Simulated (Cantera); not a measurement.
Mixture: C2H4 : O2 : N2 = 1 : 4.23 : 15.9 (molar parts), equivalence ratio 0.71, at 130000 Pa, adiabatic and at constant pressure. Ignition delay is the time to a rise of 400 K.

Model: GRI-Mech 3.0 (53 species, 325 reactions), integrated in Cantera. GRI-Mech 3.0 was tuned for natural gas; its chemistry of ethylene as a main component is partial and can be far from experiment. Where the delays flatten at high temperature, the 400 K rule measures the pace of heat release, not the induction time.

Problem. What does this change do: C2H4 1 to 0.42 parts?

Solution. 
```
quantity           before     after
---------------  --------  --------
delay at 1075 K   14.0 ms   8.89 ms
delay at 1225 K  0.236 ms  0.259 ms
delay at 1375 K   54.4 µs   89.1 µs
delay at 1525 K   25.9 µs   61.1 µs
delay at 1675 K   15.3 µs   56.5 µs
```
